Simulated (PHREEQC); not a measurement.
Part of a PHREEQC output (ion-association model, phreeqc.dat) (species under 1e-09 mol/kgw left out):

```
Initial solution 1.

-----------------------------Solution composition------------------------------

	Elements           Molality       Moles

	B                 8.800e-05   8.800e-05
	F                 8.040e-02   8.040e-02
	N(-3)             7.800e-03   7.800e-03
	Si                3.900e-03   3.900e-03

----------------------------Description of solution----------------------------

                                       pH  =   2.182      Charge balance
                                       pe  =   4.000
    Specific Conductance (µS/cm,  20°C)  = 2829
                        Density (g/cm³)  =   0.99912
                               Volume (L)  =   1.00271
                        Activity of water  =   0.999
                 Ionic strength (mol/kgw)  =   1.907e-02
                       Mass of water (kg)  =   1.000e+00
                 Total alkalinity (eq/kg)  =  -7.260e-02
                       Temperature (°C)  =  20.00
                  Electrical balance (eq)  =  -5.584e-12
 Percent error, 100*(Cat-|An|)/(Cat+|An|)  =  -0.00
                               Iterations  =  15
                                  Total H  = 1.111004e+02
                                  Total O  = 5.550622e+01

----------------------------Distribution of species----------------------------

                                               Log       Log       Log    mole V
   Species          Molality    Activity  Molality  Activity     Gamma  cm³/mol

   H+              7.366e-03   6.570e-03    -2.133    -2.182    -0.050      0.00
   H2O             5.551e+01   9.987e-01     1.744    -0.001     0.000     18.05
B             8.800e-05
   BF4-            8.738e-05   7.638e-05    -4.059    -4.117    -0.058     (0)
   BF3OH-          6.021e-07   5.263e-07    -6.220    -6.279    -0.058     (0)
   BF2(OH)2-       1.414e-08   1.236e-08    -7.850    -7.908    -0.058     (0)
   H3BO3           1.588e-09   1.595e-09    -8.799    -8.797     0.002     38.83
F             8.040e-02
   HF              4.827e-02   4.849e-02    -1.316    -1.314     0.002     12.26
   F-              6.180e-03   5.379e-03    -2.209    -2.269    -0.060     -1.29
   SiF6-2          3.900e-03   2.308e-03    -2.409    -2.637    -0.228     42.61
   HF2-            1.098e-03   9.596e-04    -2.959    -3.018    -0.058     21.90
   BF4-            8.738e-05   7.638e-05    -4.059    -4.117    -0.058     (0)
   BF3OH-          6.021e-07   5.263e-07    -6.220    -6.279    -0.058     (0)
   BF2(OH)2-       1.414e-08   1.236e-08    -7.850    -7.908    -0.058     (0)
N(-3)         7.800e-03
   NH4+            7.800e-03   6.751e-03    -2.108    -2.171    -0.063     17.88
Si            3.900e-03
   SiF6-2          3.900e-03   2.308e-03    -2.409    -2.637    -0.228     42.61

------------------------------Saturation indices-------------------------------

  Phase               SI** log IAP   log K(293 K,   1 atm)

  Chalcedony       -7.07    -10.68   -3.61  SiO2
  H2(g)           -12.40    -15.49   -3.09  H2
  H2O(g)           -1.63     -0.00    1.63  H2O
  NH3(g)          -11.29     -9.39    1.90  NH3
  O2(g)           -60.18    -63.04   -2.85  O2
  Quartz           -6.62    -10.68   -4.06  SiO2
  SiO2(a)          -7.92    -10.68   -2.75  SiO2

**For a gas, SI = log10(fugacity). Fugacity = pressure * phi / 1 atm.
  For ideal gases, phi = 1.
```

Question: What share of the F does its main species hold, and what mean charge does dissolved F carry?

Answer: HF holds 60 % of the F; over all its species the charge per F is -0.19.

Precipitation was switched off in this run. SiF6-2 is the database's only silicon fluoride. Real BF4- forms and hydrolyses slowly; the run takes it at equilibrium. Rows of some solids may be left out of the saturation table. The pe isn't typed and stays at its default of 4, so the indices of metals, sulfur and redox gases mean little. The printed conductance leaves out ions that have no diffusion coefficient in the database.
